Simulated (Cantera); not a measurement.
Cantera run, input and output.

```python
import numpy as np
import cantera as ct

gas = ct.Solution("gri30.yaml")
gas.TPX = 1275, 101325, {'C2H4': 1, 'O2': 3.23, 'N2': 22.6}
reactor = ct.IdealGasConstPressureReactor(gas, energy="on", clone=False)
net = ct.ReactorNet([reactor])
net.rtol, net.atol = 1e-08, 1e-16
show = ['C2H4', 'O2', 'CH2', 'CO2', 'CH3']
times = np.geomspace(1e-05, 5, 10)

steps = ct.SolutionArray(gas, extra=["t"])
rows = []
print(f"{'t/s':>10s}{'T/K':>9s}{'P/Pa':>11s}" + "".join(f"{s:>11s}" for s in show))
for t in times:
    while net.time < t:
        t_next = net.step()
        steps.append(gas.state, t=t_next)
    rows.append([np.interp(t, steps.t, y) for y in (steps.T, steps.P, *steps(*show).X.T)])
    print(f"{t:10.3e}{rows[-1][0]:9.1f}{rows[-1][1]:11.4g}" + "".join(f"{x:11.3e}" for x in rows[-1][2:]))
rate = np.gradient(steps.T, steps.t)
print("integrator steps:", len(steps.t))
if steps.T.max() > steps.T[0] + 200:
    print(f"time of steepest temperature rise: {steps.t[rate.argmax()]:.4e} s")
gas.TPX = 1275, 101325, {'C2H4': 1, 'O2': 3.23, 'N2': 22.6}
gas.equilibrate("HP")
print(f"equilibrium (HP): T = {gas.T:.1f} K  " + "  ".join(f"{s} {gas[s].X[0]:.3e}" for s in show))
```

Result:

```
       t/s      T/K       P/Pa       C2H4         O2        CH2        CO2        CH3
 1.000e-05   1275.0  1.013e+05  3.727e-02  1.204e-01  1.315e-17  1.541e-16  4.140e-11
 4.298e-05   1275.0  1.013e+05  3.727e-02  1.204e-01  1.290e-15  4.157e-14  3.531e-09
 1.847e-04   1645.7  1.013e+05  8.040e-03  7.588e-02  4.574e-05  3.233e-03  8.102e-04
 7.937e-04   2279.7  1.013e+05  5.292e-26  1.922e-02  1.316e-16  5.082e-02  2.319e-16
 3.411e-03   2409.2  1.013e+05  6.649e-27  1.430e-02  4.146e-17  6.073e-02  6.118e-17
 1.466e-02   2415.1  1.013e+05  5.801e-27  1.326e-02  3.661e-17  6.148e-02  5.700e-17
 6.300e-02   2410.0  1.013e+05  6.235e-27  1.224e-02  3.632e-17  6.138e-02  5.907e-17
 2.707e-01   2409.3  1.013e+05  6.303e-27  1.210e-02  3.627e-17  6.136e-02  5.940e-17
 1.163e+00   2409.3  1.013e+05  6.303e-27  1.210e-02  3.627e-17  6.136e-02  5.940e-17
 5.000e+00   2409.3  1.013e+05  6.303e-27  1.210e-02  3.627e-17  6.136e-02  5.940e-17
integrator steps: 1803
time of steepest temperature rise: 1.9130e-04 s
equilibrium (HP): T = 2409.3 K  C2H4 7.159e-27  O2 1.210e-02  CH2 4.339e-17  CO2 6.136e-02  CH3 8.069e-17
```

Computed with Cantera and GRI-Mech 3.0 (53 species, 325 reactions). GRI-Mech 3.0 was tuned for natural gas; its chemistry of ethylene as a main component is partial and can be far from experiment.
